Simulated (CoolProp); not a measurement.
A single-stage vapour-compression cycle with the fluid: evaporating at 241.15 K (dew point), condensing at 281.15 K (bubble point), superheat 5 K, subcooling 5 K, compressor efficiency 0.9, no pressure losses. The same conditions are run with several fluids, on thermodynamics alone (safety and materials aside).

Model: reference Helmholtz-energy equation of state of each fluid (R227EA: Lemmon 2016; R404A: Lemmon 2003; CHF3 (R23): Penoncello 2003; R142b: Lemmon 2006; R1234ze(E): Thol 2016; isobutane: Bücker 2006), in CoolProp. Blends and air are pseudo-pure fits.

### Question
Rank R227EA, R404A, CHF3 (R23), R142b, R1234ze(E), isobutane by cooling COP, highest first.

### Answer
R142b (4.87), isobutane (4.84), R1234ze(E) (4.77), R227EA (4.62), R404A (4.53), CHF3 (R23) (4.01)

```
fluid       pressure ratio  discharge temperature (K)  refrigerating effect (kJ/kg)  volumetric capacity (kJ/m³)
----------  --------------  -------------------------  ----------------------------  ---------------------------
R227EA                5.34                      281.4                           104                          433
R404A                 4.19                      296.4                           148                         1410
CHF3 (R23)            3.28                      314.1                           140                         5370
R142b                 5.35                      301.2                           197                          356
R1234ze(E)            5.20                      292.0                           162                          512
isobutane             4.86                      292.1                           312                          384
```
